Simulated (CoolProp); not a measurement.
A single-stage vapour-compression cycle with the fluid: evaporating at 231.15 K (dew point), condensing at 286.15 K (bubble point), superheat 5 K, subcooling 5 K, compressor efficiency 0.75, no pressure losses. The same conditions are run with several fluids, on thermodynamics alone (safety and materials aside).

Computed with CoolProp (reference Helmholtz-energy equation of state of each fluid (nitrous oxide: Lemmon 2006; R227EA: Lemmon 2016; R143a: Lemmon and Jacobsen 2000; R125: Lemmon 2005; CH3F (R41): Lemmon 2006; R1123: Akasaka 2020)).

Q: Rank nitrous oxide, R227EA, R143a, R125, CH3F (R41), R1123 by cooling COP, highest first.

A: R143a (2.49), R227EA (2.43), R1123 (2.41), R125 (2.39), CH3F (R41) (2.30), nitrous oxide (2.19)

```csv
fluid,pressure ratio,discharge temperature (K),refrigerating effect (kJ/kg),volumetric capacity (kJ/m³)
nitrous oxide,4.92,366.1,218,4800
R227EA,10.8,292.9,91.7,233
R143a,7.06,318.0,156,909
R125,7.32,306.6,104,907
CH3F (R41),5.37,371.5,318,3290
R1123,6.27,323.9,144,1600
```
